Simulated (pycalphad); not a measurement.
Computed with pycalphad from the COST 507 light-alloy database (1999), at 1 atm. The data set is of 1999 and partly superseded. Phase fractions are per mole of atoms.

Task: Give the equilibrium state of Fe-48.75Si (at.%) at 950 K.

Result: FESI, fraction 0.939, with 50.0 Si at.%; ordered bcc (B2), fraction 0.061, with 29.3 Si at.%.

Task: Give the equilibrium state of Fe-48.75Si (at.%) at 1200 K.

Result: FESI, fraction 0.900, with 50.0 Si at.%; FE5SI3, fraction 0.100, with 37.5 Si at.%.

Database names, with the compositions (at.%) that they take in these runs: FESI: Fe 50 Si 50; FE5SI3: Fe 62 Si 38.
